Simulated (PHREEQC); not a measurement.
Predominance of Al at 25 °C: total Al 1e-05 mol/kgw, in an inert sodium salt; pH is set by adding NaOH or an inert acid, and the ionic strength runs from 0.010 to 0.54 mol/kgw over the map. No CO2 enters from the air. The second axis is log10 of total S(6) in mol/kgw; Al is present as Al, under 0.21 atm of O2. Only these solids could form: Gibbsite, Basaluminite.  Each point names the form that holds most of the Al.

The numbers come from PHREEQC with the ion-association model, wateq4f.dat.

Q: At log total S(6) = -3.82, how does the predominant form change with pH (grid from 1 to 9, step 0.67)?

A: Al+3 at pH 1 to 4.33; Gibbsite (solid) at pH 5 to 9.

Q: At log total S(6) = -5.48, how does the predominant form change with pH (grid from 1 to 9, step 0.67)?

A: Al+3 at pH 1 to 4.33; Gibbsite (solid) at pH 5 to 9.

Phases and species missing from the database can't appear, and slow reactions may keep a real system off this map.
